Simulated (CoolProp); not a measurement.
A single-stage vapour-compression cycle with CHF3 (R23): evaporating at 236.15 K (dew point), condensing at 282.15 K (bubble point), superheat 10 K, subcooling 0 K, compressor efficiency 0.7, no pressure losses. Each further row changes one setting.

Computed with CoolProp (reference Helmholtz-energy equation of state, Penoncello 2003).

```
case                              cooling COP  pressure ratio  discharge temperature (K)  refrigerating effect (kJ/kg)  volumetric capacity (kJ/m³)
--------------------------------  -----------  --------------  -------------------------  ----------------------------  ---------------------------
as stated                                2.37            4.01                      337.9                           131                         4070
evaporating temperature 241.15 K         2.78            3.36                      331.5                           132                         4900
condensing temperature 277.15 K          2.83            3.52                      328.6                           141                         4370
subcooling 5 K                           2.56            4.01                      337.9                           141                         4390
superheat 20 K                           2.37            4.01                      350.3                           140                         4080
compressor efficiency 0.6                2.03            4.01                      347.2                           131                         4070
```
